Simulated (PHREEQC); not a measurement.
A made-up water analysis in mmol/kgw, 75 °C, pH 2.55, pe 9.6: Na 3.13; K 5.55; Ca 2.83; Mg 3.38; Cl 5.59; S(6) 10.2; Pb 0.34.

Valence states are taken as typed.

Computed with PHREEQC (ion-association model, phreeqc.dat).

Q: Give the saturation index SI = log(IAP/K) of Gypsum (CaSO4:2H2O), Pb(OH)2 (Pb(OH)2), before anything precipitates. Which could form?

A: Gypsum -0.86; Pb(OH)2 -5.65. All of them are undersaturated. (pH 2.55.)

Away from 25 °C the constants follow the database's enthalpies or fits; those with neither stay at their 25 °C values.

A positive SI says that a solid can form, not how fast.
